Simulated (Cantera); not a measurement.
Input (Python, Cantera) and output of one run.

```python
import numpy as np
import cantera as ct

gas_names = """
    N Hg NO N2
""".split()
cond_names = """
    HgO(s)
""".split()


# ... load() reads the species with a 1 bar reference pressure and builds the phases ...
species = {s.name: s for s in load("nasa_gas.yaml", gas_names) + load("nasa_condensed.yaml", cond_names)}
# Each term lists the table entries of one substance; the one whose range holds T is used.
reactions = {
    'N(g) + HgO = Hg(g) + NO(g)':
        [(-1, ['N']), (-1, ['HgO(s)']), (1, ['Hg']), (1, ['NO'])],
    '2 HgO + N2(g) = 2 Hg(g) + 2 NO(g)':
        [(-2, ['HgO(s)']), (-1, ['N2']), (2, ['Hg']), (2, ['NO'])],
}


def pick(names, T):
    return next(species[n] for n in names if species[n].thermo.min_temp <= T <= species[n].thermo.max_temp)


results = []
for label, terms in reactions.items():
    print(label)
    print("     T/K   dH/kJ  dS/(J/K)   dG/kJ   log10 K")
    for T in [300, 498, 548, 598, 648, 698, 748, 798, 848, 898, 948]:
        used = [(nu, pick(names, T)) for nu, names in terms]
        dH = sum(nu * s.thermo.h(T) for nu, s in used) / 1e6
        dS = sum(nu * s.thermo.s(T) for nu, s in used) / 1e3
        dG = dH - T * dS / 1e3
        logK = -dG * 1e6 / (ct.gas_constant * T * np.log(10))
        results.append((label, T, dH, dS, dG, logK, [s.name for _, s in used]))
        print(f"{T:8g} {dH:8.1f} {dS:8.1f} {dG:8.1f} {logK:8.2f}")
```

Output:

```
N(g) + HgO = Hg(g) + NO(g)
     T/K   dH/kJ  dS/(J/K)   dG/kJ   log10 K
     300   -229.3    162.0   -277.9    48.38
     498   -232.8    153.0   -309.1    32.42
     548   -233.9    151.0   -316.7    30.18
     598   -235.1    149.0   -324.2    28.31
     648   -236.2    147.1   -331.6    26.73
     698   -237.4    145.4   -338.9    25.36
     748   -238.6    143.7   -346.1    24.17
     798   -239.9    142.1   -353.2    23.12
     848   -241.1    140.6   -360.3    22.19
     898   -242.3    139.1   -367.3    21.36
     948   -243.6    137.8   -374.2    20.62
2 HgO + N2(g) = 2 Hg(g) + 2 NO(g)
     T/K   dH/kJ  dS/(J/K)   dG/kJ   log10 K
     300    486.8    439.2    355.1   -61.83
     498    482.1    427.4    269.3   -28.24
     548    480.5    424.4    248.0   -23.64
     598    478.9    421.5    226.8   -19.81
     648    477.1    418.6    205.8   -16.59
     698    475.3    415.9    185.0   -13.84
     748    473.4    413.3    164.3   -11.47
     798    471.4    410.8    143.7    -9.40
     848    469.5    408.4    123.2    -7.59
     898    467.4    406.0    102.8    -5.98
     948    465.4    403.8     82.6    -4.55
```

Standard-state values (1 bar) from the NASA 1993 polynomials, evaluated with Cantera. Condensed species are held in their standard states even where they would react or evaporate.
